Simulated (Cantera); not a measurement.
Input (Python, Cantera) and output of one run.

```python
import numpy as np
import cantera as ct

gas_names = """
    C CCL CCL2 CCL3 CCL4 CH CHCL CHCL3 CH2 CH2CL2 CH3 CH3CL CH4 C2 C2CL2 C2CL4 C2CL6 C2H C2HCL
    C2H2,acetylene C2H2,vinylidene C2H3,vinyl C2H4 C2H5 C2H6 C3 C3H3,propargyl C3H4,allene C3H4,propyne
    C3H4,cyclo- C3H5,allyl C3H6,propylene C3H6,cyclo- C3H7,n-propyl C3H7,i-propyl C3H8 C4 C4H2
    C4H4,1,3-cyclo- C4H6,butadiene C4H6,2-butyne C4H6,cyclo- C4H8,1-butene C4H8,cis2-buten
    C4H8,tr2-butene C4H8,isobutene C4H8,cyclo- C4H9,n-butyl C4H9,i-butyl C4H9,s-butyl C4H9,t-butyl
    C4H10,isobutane C4H10,n-butane C5 C5H6,1,3cyclo- C5H8,cyclo- C5H10,1-pentene C5H10,cyclo-
    C5H11,pentyl C5H11,t-pentyl C5H12,n-pentane C5H12,i-pentane CH3C(CH3)2CH3 C6H2 C6H5,phenyl C6H6
    C6H10,cyclo- C6H12,1-hexene C6H12,cyclo- C6H13,n-hexyl C7H7,benzyl C7H8 C7H14,1-heptene
    C7H15,n-heptyl C7H16,n-heptane C8H8,styrene C8H10,ethylbenz C8H16,1-octene C8H17,n-octyl
    C8H18,isooctane C8H18,n-octane C9H19,n-nonyl C10H8,naphthale C10H21,n-decyl C12H9,o-bipheny
    C12H10,bipheny CL CL2 H HCL H2 Si SiC SiC2 SiC4H12 SiCL SiCL2 SiCL3 SiCL4 SiH SiHCL3 SiH2 SiH2CL2
    SiH3 SiH3CL SiH4 Si2 Si2C Si3
""".split()
cond_names = """
    C(gr) C6H6(L) C7H8(L) C8H18(L),n-octa Si(cr) Si(L) SiC(b)
""".split()


def load(file, names, dense=False):
    # The tables refer to 1 bar. Condensed volumes are neglected.
    table = {s.name: s for s in ct.Species.list_from_file(file)}
    out = []
    for n in names:
        d = dict(table[n].input_data)
        d["thermo"] = dict(d["thermo"], **{"reference-pressure": 1e5})
        if dense:
            d["equation-of-state"] = {"model": "constant-volume", "density": "1e6 g/cm^3"}
        out.append(ct.Species.from_dict(d))
    return out


gas = ct.Solution(thermo="ideal-gas", species=load("nasa_gas.yaml", gas_names))
cond = {s.name: ct.Solution(thermo="fixed-stoichiometry", species=[s], name=s.name)
        for s in load("nasa_condensed.yaml", cond_names, dense=True)}
atoms = {
    'SiCl4': {'Si': 1, 'CL': 4},
    'HCl': {'H': 1, 'CL': 1},
    'H2': {'H': 2},
    'C3H8': {'C': 3, 'H': 8},
}
top_T = {'C(gr)': 4500, 'SiC(b)': 3050}  # K; cautious upper limits of use, not melting points


def equilibrate(T, P, feed):
    n = {}
    for name, mol in feed.items():
        for a, k in atoms[name].items():
            n[a] = n.get(a, 0.0) + k * mol
    gas.TPX = T, P, n
    mass = sum(n.values()) * gas.mean_molecular_weight
    gas.equilibrate("TP")
    valid = [c for c in cond.values() if c.min_temp <= T <= top_T.get(c.name, c.max_temp)]
    mix = ct.Mixture([(gas, mass / gas.mean_molecular_weight)] + [(c, 0.0) for c in valid])
    mix.T, mix.P = T, P
    mix.equilibrate("TP", solver="vcs", rtol=1e-11, max_steps=5000)
    return mix


results = []
feed = {'SiCl4': 1, 'HCl': 0.18, 'H2': 86, 'C3H8': 0.0072}  # mol
P = 340  # Pa
for T in [1323, 1373, 1423, 1473, 1523, 1573, 1623, 1673, 1723, 1773, 1823, 1873, 1923, 1973]:
    mix = equilibrate(T, P, feed)
    results.append((T, P, feed, dict(zip(mix.species_names, mix.species_moles))))
    x = sorted(zip(gas.X, gas.species_names), reverse=True)
    print(f"T = {T:g} K  P = {P:g} Pa  gas = {mix.phase_moles(0):.4g} mol")
    print("   x: " + "  ".join(f"{s} {v:.3e}" for v, s in x if v > 1e-06))
    print("   condensed (mol): " + ("  ".join(f"{mix.phase(i).name} {mix.phase_moles(i):.4g}"
          for i in range(1, mix.n_phases) if mix.phase_moles(i) > 1e-12) or "none"))
```

Result:

```
T = 1323 K  P = 340 Pa  gas = 88.2 mol
   x: H2 9.571e-01  HCL 3.855e-02  SiCL2 4.245e-03  SiCL3 8.898e-05  H 2.661e-05  SiHCL3 1.285e-05  SiCL4 1.020e-05  SiH2CL2 2.319e-06
   condensed (mol): Si(cr) 0.5939  SiC(b) 0.02159
T = 1373 K  P = 340 Pa  gas = 88.21 mol
   x: H2 9.571e-01  HCL 3.833e-02  SiCL2 4.416e-03  SiCL3 6.157e-05  H 5.587e-05  SiHCL3 6.271e-06  SiCL4 3.970e-06  CL 1.854e-06  SiH2CL2 1.465e-06
   condensed (mol): Si(cr) 0.5823  SiC(b) 0.02159
T = 1423 K  P = 340 Pa  gas = 88.21 mol
   x: H2 9.572e-01  HCL 3.810e-02  SiCL2 4.568e-03  H 1.114e-04  SiCL3 4.361e-05  CL 3.634e-06  SiHCL3 3.213e-06  SiCL4 1.647e-06  SiCL 1.485e-06
   condensed (mol): Si(cr) 0.5708  SiC(b) 0.02159
T = 1473 K  P = 340 Pa  gas = 88.22 mol
   x: H2 9.572e-01  HCL 3.786e-02  SiCL2 4.706e-03  H 2.123e-04  SiCL3 3.157e-05  CL 6.805e-06  SiCL 3.350e-06  SiHCL3 1.721e-06  Si 1.610e-06  SiH2 1.006e-06
   condensed (mol): Si(cr) 0.5596  SiC(b) 0.02159
T = 1523 K  P = 340 Pa  gas = 88.23 mol
   x: H2 9.571e-01  HCL 3.762e-02  SiCL2 4.832e-03  H 3.878e-04  SiCL3 2.333e-05  CL 1.223e-05  SiCL 7.154e-06  Si 5.302e-06  SiH2 1.919e-06
   condensed (mol): Si(cr) 0.5485  SiC(b) 0.02159
T = 1573 K  P = 340 Pa  gas = 88.24 mol
   x: H2 9.569e-01  HCL 3.739e-02  SiCL2 4.946e-03  H 6.821e-04  CL 2.118e-05  SiCL3 1.756e-05  Si 1.617e-05  SiCL 1.454e-05  SiH2 3.512e-06  SiH 2.221e-06
   condensed (mol): Si(cr) 0.5371  SiC(b) 0.02159
T = 1623 K  P = 340 Pa  gas = 88.27 mol
   x: H2 9.565e-01  HCL 3.715e-02  SiCL2 5.048e-03  H 1.159e-03  Si 4.601e-05  CL 3.547e-05  SiCL 2.824e-05  SiCL3 1.344e-05  SiH2 6.186e-06  SiH 5.265e-06
   condensed (mol): Si(cr) 0.524  SiC(b) 0.02158
T = 1673 K  P = 340 Pa  gas = 88.31 mol
   x: H2 9.558e-01  HCL 3.691e-02  SiCL2 5.138e-03  H 1.909e-03  Si 1.229e-04  CL 5.759e-05  SiCL 5.264e-05  SiH 1.184e-05  SiH2 1.053e-05  SiCL3 1.043e-05
   condensed (mol): Si(cr) 0.5061  SiC(b) 0.02154
T = 1723 K  P = 340 Pa  gas = 88.38 mol
   x: H2 9.543e-01  HCL 3.711e-02  SiCL2 4.991e-03  H 3.055e-03  Si 2.892e-04  CL 9.202e-05  SiCL 8.935e-05  SiH 2.369e-05  SiH2 1.620e-05  SiCL3 7.953e-06  Si2C 2.000e-06  Si2 1.370e-06
   condensed (mol): Si(L) 0.4991  SiC(b) 0.02141
T = 1773 K  P = 340 Pa  gas = 88.49 mol
   x: H2 9.520e-01  HCL 3.746e-02  H 4.760e-03  SiCL2 4.736e-03  Si 6.265e-04  CL 1.440e-04  SiCL 1.429e-04  SiH 4.401e-05  SiH2 2.349e-05  SiCL3 6.037e-06  Si2C 5.751e-06  Si2 3.485e-06
   condensed (mol): Si(L) 0.4834  SiC(b) 0.02107
T = 1823 K  P = 340 Pa  gas = 88.67 mol
   x: H2 9.487e-01  HCL 3.771e-02  H 7.237e-03  SiCL2 4.489e-03  Si 1.300e-03  SiCL 2.221e-04  CL 2.194e-04  SiH 7.890e-05  SiH2 3.332e-05  Si2C 1.558e-05  Si2 8.413e-06  SiCL3 4.630e-06  Si3 1.977e-06
   condensed (mol): Si(L) 0.4316  SiC(b) 0.02018
T = 1873 K  P = 340 Pa  gas = 88.96 mol
   x: H2 9.437e-01  HCL 3.782e-02  H 1.075e-02  SiCL2 4.247e-03  Si 2.594e-03  SiCL 3.362e-04  CL 3.264e-04  SiH 1.369e-04  SiH2 4.629e-05  Si2C 3.995e-05  Si2 1.936e-05  Si3 4.429e-06  SiCL3 3.578e-06
   condensed (mol): Si(L) 0.3152  SiC(b) 0.01797
T = 1923 K  P = 340 Pa  gas = 89.42 mol
   x: H2 9.362e-01  HCL 3.776e-02  H 1.563e-02  Si 4.989e-03  SiCL2 4.003e-03  SiCL 4.962e-04  CL 4.743e-04  SiH 2.303e-04  Si2C 9.739e-05  SiH2 6.301e-05  Si2 4.262e-05  Si3 9.499e-06  SiCL3 2.777e-06
   condensed (mol): Si(L) 0.08473  SiC(b) 0.01272
T = 1973 K  P = 340 Pa  gas = 89.9 mol
   x: H2 9.269e-01  HCL 3.927e-02  H 2.228e-02  Si 6.740e-03  SiCL2 2.987e-03  CL 7.053e-04  SiCL 5.436e-04  SiH 2.737e-04  Si2C 1.646e-04  SiH2 6.117e-05  Si2 4.750e-05  Si3 7.497e-06  C2H2,acetylene 2.764e-06  SiCL3 1.797e-06  SiC2 1.143e-06
   condensed (mol): SiC(b) 0.006089
```

Cantera equilibrium calculation (NASA polynomials, part measured and part estimated; ideal gas, pure solids and liquids). Mutual solubility and eutectic melting of coexisting phases are not modelled. The tables' values for SiCl, SiCl3 are old estimates; treat these amounts as uncertain. Gases not in the tables: Si2H6 and higher silanes.
